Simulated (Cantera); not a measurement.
Cantera run:

```python
import numpy as np
import cantera as ct

gas_names = """
    F FO FO2 F2 F2O FS2F,fluorodisu H HF HOF HO2 HSO3F H2 H2F2 H2O H2O2 H2S H2SO4 H3F3 H4F4 H5F5 H6F6
    H7F7 O OH O2 O3 S SF SF2 SF3 SF4 SF5 SF6 SH SO SOF2 SO2 SO2F2 SO3 S2 S2F2,thiothiony S2O S8
""".split()
cond_names = """
    H2O(s) H2O(L) H2SO4(L) S(cr1) S(cr2) S(L)
""".split()


# ... load() reads the species with a 1 bar reference pressure and builds the phases ...
atoms = {
    'HF': {'H': 1, 'F': 1},
    'SO2': {'S': 1, 'O': 2},
    'O2': {'O': 2},
}
top_T = {}  # K; cautious upper limits of use, not melting points


# ... equilibrate(T, P, feed) seeds the gas with the atoms and calls Mixture.equilibrate('TP', solver="vcs", rtol=1e-11, max_steps=5000) ...
results = []
feed = {'HF': 1, 'SO2': 0.2, 'O2': 0.14}  # mol
P = 133.322  # Pa
for T in [2698, 2773, 2848, 2923, 2998, 3073, 3148, 3223, 3298, 3373]:
    mix = equilibrate(T, P, feed)
    results.append((T, P, feed, dict(zip(mix.species_names, mix.species_moles))))

top = {s: max(r[3][s] / sum(r[3][g] for g in gas_names) for r in results) for s in gas_names}
cols = sorted((s for s in top if top[s] > 0.001), key=lambda s: -top[s])[:8]
seen = [c for c in cond_names if any(r[3].get(c, 0) > 1e-12 for r in results)]
print("log10 of partial pressures in bar; condensed amounts in mol")
print(f"{'T/K':>10s}" + "".join(f"{s[:9]:>10s}" for s in cols + seen))
for T, P, feed, n in results:
    ng = sum(n[g] for g in gas_names)
    print(f"{T:10.4g}" + "".join(f"{np.log10(max(n[s] / ng * P / 1e5, 1e-99)):10.3f}" for s in cols)
          + "".join(f"{n.get(c, 0):10.4g}" for c in seen))
```

Output:

```
log10 of partial pressures in bar; condensed amounts in mol
       T/K        HF         F         H         O         S        SO        O2       SO2
      2698    -3.167    -4.028    -4.109    -3.584    -4.393    -4.105    -4.276    -4.451
      2773    -3.219    -3.911    -3.967    -3.519    -4.237    -4.164    -4.415    -4.737
      2848    -3.280    -3.802    -3.842    -3.477    -4.127    -4.276    -4.584    -5.084
      2923    -3.353    -3.705    -3.732    -3.453    -4.057    -4.435    -4.778    -5.481
      2998    -3.438    -3.619    -3.638    -3.445    -4.019    -4.627    -4.991    -5.915
      3073    -3.540    -3.546    -3.559    -3.447    -4.003    -4.841    -5.213    -6.368
      3148    -3.659    -3.487    -3.496    -3.454    -4.000    -5.062    -5.437    -6.823
      3223    -3.795    -3.441    -3.447    -3.464    -4.004    -5.283    -5.655    -7.270
      3298    -3.945    -3.407    -3.412    -3.474    -4.010    -5.497    -5.864    -7.699
      3373    -4.106    -3.383    -3.387    -3.482    -4.017    -5.700    -6.061    -8.107
```

Method: chemical equilibrium by Gibbs-energy minimisation in Cantera with the NASA 1993 tables (ideal gas, pure condensed phases).
